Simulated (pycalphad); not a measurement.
# Effect of Mn content in Si-Mn

Source of the numbers: pycalphad with the COST 507 light-alloy database (1999); pressure 1 atm. The database dates from 1999; later assessments differ in places, in temperatures and in the compounds included. Amounts are mole fractions of atoms.

| alloy | liquidus (K) | first solid | solidus (K) | phases at 925 K |
|---|---|---|---|---|
| Si-0.4879Mn (wt.%) | 1686 | DIAMOND_A4 | 1417 | DIAMOND_A4 0.99, MN11SI19 0.01 |
| Si-1.938Mn (wt.%) | 1682 | DIAMOND_A4 | 1417 | DIAMOND_A4 0.97, MN11SI19 0.03 |
| Si-2.893Mn (wt.%) | 1680 | DIAMOND_A4 | 1417 | DIAMOND_A4 0.96, MN11SI19 0.04 |
| Si-7.536Mn (wt.%) | 1667 | DIAMOND_A4 | 1417 | DIAMOND_A4 0.89, MN11SI19 0.11 |

Database names, with the compositions (at.%) that they take in these runs: MN11SI19: Si 63 Mn 37. DIAMOND_A4 is diamond (Si).
